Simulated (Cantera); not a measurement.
Input: 1 mol Si, 2.1 mol HBr, held at 902 °C and 0.470 bar.

Cantera equilibrium calculation (NASA polynomials, part measured and part estimated; ideal gas, pure solids and liquids). Candidate condensed phases: Br₂, Si; 19 gas species. The tables' values for SiBr₃ are old estimates; treat these amounts as uncertain. Equilibrium is a limit: real reactors are often held back by kinetics, nucleation or transport.

Base state: H₂ 0.593, SiBr₄ 0.267, HBr 0.0852, SiHBr₃ 0.0263, SiBr₂ 0.0193, SiBr₃ 0.00812, SiH₂Br₂ 0.00123, SiH₃Br 2.02e-5 (mole fractions); condensed: Si(s).

Task: What changes in the equilibrium state with this change: pressure from 0.470 bar to 0.100 bar?

Result: 
```csv
species,before,after
H₂,0.593,0.566
SiBr₄,0.267,0.246
HBr,0.0852,0.120
SiBr₂,0.0193,0.0401
SiHBr₃,0.0263,0.0164
SiBr₃,0.00812,0.0112
SiH₃Br,2.02e-5,5.79e-6
Br,9.52e-6,2.98e-5
SiH₂Br₂,0.00123,0.000518
"Si(s), mol",0.479,0.480
```
